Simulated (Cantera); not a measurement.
Input: 1 mol Si, 4.6 mol HBr, 0.39 mol H₂, at 1275 K and 1.33 mbar.

Method: chemical equilibrium by Gibbs-energy minimisation in Cantera with the NASA 1993 tables (ideal gas, pure condensed phases). Candidate condensed phases: Br₂, Si; 19 gas species. The tables' values for SiBr₃ are old estimates; treat these amounts as uncertain. The numbers say what is thermodynamically allowed, not how fast it happens.

Base state: HBr 0.455, H₂ 0.332, SiBr₂ 0.161, SiBr₄ 0.0353, SiBr₃ 0.0110, Br 0.00435, SiHBr₃ 0.000633, H 1.16e-5 (mole fractions); condensed: gas only.

Problem. What changes in the equilibrium state with this change: temperature from 1275 K to 825 K?

Solution. 
```tsv
species	before	after
H₂	0.332	0.598
SiBr₄	0.0353	0.250
HBr	0.455	0.151
SiBr₂	0.161	1.11e-5
SiBr₃	0.0110	4.69e-5
H	1.16e-5	<1e-9
Br	0.00435	4.30e-7
```
